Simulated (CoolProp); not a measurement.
The fluid at 293.15 K and 7.49 MPa flows at 0.31 m/s in a round tube of 10 mm bore and 1.5 µm roughness, fully developed (64/Re and Nu = 3.66 if laminar; Colebrook and Gnielinski if turbulent). The same conditions are run with several fluids, on thermodynamics alone (safety and materials aside).

Model: reference Helmholtz-energy equation of state of each fluid (CHF3 (R23): Penoncello 2003; ammonia: Gao 2020; R1234yf: Lemmon 2022; ethane: Bücker 2006; R1234ze(E): Thol 2016), in CoolProp.

Task: Rank CHF3 (R23), ammonia, R1234yf, ethane, R1234ze(E) by Reynolds number, highest first.

Result: CHF3 (R23) (37400), ethane (22400), R1234yf (19700), R1234ze(E) (16500), ammonia (13300)

| fluid | Darcy friction factor | pressure drop (Pa/m) | heat-transfer coefficient (W/(m² K)) | mass flow (kg/h) |
|---|---|---|---|---|
| CHF3 (R23) | 0.0228 | 105 | 1090 | 84.3 |
| ammonia | 0.0290 | 85.7 | 2590 | 54.0 |
| R1234yf | 0.0263 | 145 | 761 | 101 |
| ethane | 0.0255 | 46.8 | 861 | 33.4 |
| R1234ze(E) | 0.0274 | 159 | 782 | 106 |

Transport values come from each fluid's own correlations; those of R1234yf, R1234ze(E) are estimates that may be off by 10 % or more.
